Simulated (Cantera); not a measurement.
A perfectly stirred reactor is fed with C2H4 : O2 : N2 = 1 : 2.31 : 16.8 (molar parts), at 10.0 bar; it is adiabatic with a 800 K inlet, and is followed from long to short residence time, starting on the burning branch (τ in s: 0.1, 0.027, 0.0074, 0.002, 0.00055, 0.00015, 4.1e-05, 1.1e-05, 3e-06).

Detailed kinetics in Cantera: GRI-Mech 3.0 (53 species, 325 reactions). GRI-Mech 3.0 was tuned for natural gas; its chemistry of ethylene as a main component is partial and can be far from experiment.

### Question
What does this change do: inlet temperature 800 to 525 K?

### Answer
```
quantity                                                                      before                                after
------------------------------------------------  ----------------------------------  -----------------------------------
blow-out, bracketed by the residence times tried  burning at 41.0 µs, out at 11.0 µs  burning at 0.150 ms, out at 41.0 µs
x(C2H4) at τ = 0.100 s                                                       2.24e-6                              2.45e-5
x(O2) at τ = 0.100 s                                                         3.98e-5                             0.000230
x(HCN) at τ = 0.100 s                                                        4.35e-6                              1.16e-5
x(CO) at τ = 0.100 s                                                          0.0487                               0.0427
x(NO) at τ = 0.100 s                                                         6.54e-5                              1.12e-5
x(C2H4) at τ = 0.550 ms                                                      6.33e-5                             0.000430
x(O2) at τ = 0.550 ms                                                        0.00107                              0.00394
x(HCN) at τ = 0.550 ms                                                       6.34e-5                              3.71e-5
x(CO) at τ = 0.550 ms                                                         0.0485                               0.0447
x(NO) at τ = 0.550 ms                                                       0.000193                              2.59e-5
```

### Question
What does this change do: N2 16.8 to 25 parts?

### Answer
```json
[
 {"quantity": "blow-out, bracketed by the residence times tried", "before": "burning at 41.0 µs, out at 11.0 µs", "after": "burning at 0.150 ms, out at 41.0 µs"},
 {"quantity": "x(C2H4) at τ = 0.100 s", "before": "2.24e-6", "after": "4.63e-5"},
 {"quantity": "x(O2) at τ = 0.100 s", "before": "3.98e-5", "after": "0.000363"},
 {"quantity": "x(HCN) at τ = 0.100 s", "before": "4.35e-6", "after": "7.07e-6"},
 {"quantity": "x(CO) at τ = 0.100 s", "before": "0.0487", "after": "0.0279"},
 {"quantity": "x(NO) at τ = 0.100 s", "before": "6.54e-5", "after": "3.28e-6"},
 {"quantity": "x(C2H4) at τ = 0.550 ms", "before": "6.33e-5", "after": "0.000589"},
 {"quantity": "x(O2) at τ = 0.550 ms", "before": "0.00107", "after": "0.00464"},
 {"quantity": "x(HCN) at τ = 0.550 ms", "before": "6.34e-5", "after": "1.77e-5"},
 {"quantity": "x(CO) at τ = 0.550 ms", "before": "0.0485", "after": "0.0334"},
 {"quantity": "x(NO) at τ = 0.550 ms", "before": "0.000193", "after": "1.05e-5"}
]
```
